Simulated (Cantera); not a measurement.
Standard-state values (1 bar) from the NASA 1993 polynomials, evaluated with Cantera. Values are per mole of reaction as written; species without (g) are pure solids or liquids, kept so even where they would boil at 1 bar. ZrN: taken at fixed stoichiometry.

Task: Between 575 and 1100 K, where is each reaction favourable under standard conditions?
- N₂O(g) + 5 H₂(g) + 2 ZrO₂(g) = 2 ZrN + 5 H₂O(g)
- 5 Zr + 2 NH₃(g) + 3 NO₂(g) = 5 ZrN + 3 H₂O₂(g)

Result: 
- N₂O(g) + 5 H₂(g) + 2 ZrO₂(g) = 2 ZrN + 5 H₂O(g): ΔG° is -1217 kJ at 575 K and -995 kJ at 1100 K; it stays negative (K > 1). ΔH° is -1463 kJ and ΔS° -426 J/K at 1100 K.
- 5 Zr + 2 NH₃(g) + 3 NO₂(g) = 5 ZrN + 3 H₂O₂(g): ΔG° is -2018 kJ at 575 K and -1824 kJ at 1100 K; it stays negative (K > 1). ΔH° is -2221 kJ and ΔS° -360 J/K at 1100 K.
